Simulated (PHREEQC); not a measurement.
PHREEQC input (ion-association model, phreeqc.dat):

```
SOLUTION 1
  temp 84
  units mol/kgw
  pH 7 charge
  S(6) 0.00013
  K 0.00026
  B 0.064
END
```

Output (species under 1e-10 mol/kgw left out):

```
Initial solution 1.

-----------------------------Solution composition------------------------------

	Elements           Molality       Moles

	B                 6.400e-02   6.400e-02
	K                 2.600e-04   2.600e-04
	S(6)              1.300e-04   1.300e-04

----------------------------Description of solution----------------------------

                                       pH  =   5.032      Charge balance
                                       pe  =   4.000
    Specific Conductance (µS/cm,  84°C)  = 111
                        Density (g/cm³)  =   0.97059
                               Volume (L)  =   1.03441
                        Activity of water  =   0.999
                 Ionic strength (mol/kgw)  =   3.980e-04
                       Mass of water (kg)  =   1.000e+00
                 Total alkalinity (eq/kg)  =  -1.182e-12
                       Temperature (°C)  =  84.00
                  Electrical balance (eq)  =   1.657e-12
 Percent error, 100*(Cat-|An|)/(Cat+|An|)  =   0.00
                               Iterations  =   7
                                  Total H  = 1.112044e+02
                                  Total O  = 5.569874e+01

----------------------------Distribution of species----------------------------

                                               Log       Log       Log    mole V
   Species          Molality    Activity  Molality  Activity     Gamma  cm³/mol

   H+              9.528e-06   9.293e-06    -5.021    -5.032    -0.011      0.00
   OH-             3.385e-08   3.299e-08    -7.470    -7.482    -0.011     -4.88
   H2O             5.551e+01   9.989e-01     1.744    -0.000     0.000     18.59
B             6.400e-02
   H3BO3           6.399e-02   6.400e-02    -1.194    -1.194     0.000     41.86
   H2BO3-          9.990e-06   9.736e-06    -5.000    -5.012    -0.011     (0)
K             2.600e-04
   K+              2.595e-04   2.529e-04    -3.586    -3.597    -0.011      9.93
   KSO4-           5.012e-07   4.886e-07    -6.300    -6.311    -0.011     33.73
S(6)          1.300e-04
   SO4-2           1.290e-04   1.164e-04    -3.889    -3.934    -0.045     14.52
   KSO4-           5.012e-07   4.886e-07    -6.300    -6.311    -0.011     33.73
   HSO4-           4.963e-07   4.836e-07    -6.304    -6.315    -0.011     41.17

------------------------------Saturation indices-------------------------------

  Phase               SI** log IAP   log K(357 K,   1 atm)

  H2(g)           -18.30    -21.43   -3.12  H2
  H2O(g)           -0.27     -0.00    0.26  H2O
  O2(g)           -30.52    -33.63   -3.11  O2

**For a gas, SI = log10(fugacity). Fugacity = pressure * phi / 1 atm.
  For ideal gases, phi = 1.
```

No solid was allowed to form. Species that the database lacks are ignored. Away from 25 °C the constants follow the database's enthalpies or fits; those with neither stay at their 25 °C values. Rows of some solids may be left out of the saturation table. The pe isn't typed and stays at its default of 4, so the indices of metals, sulfur and redox gases mean little. Solids whose constants lack an enthalpy keep their 25 °C log K in the table.
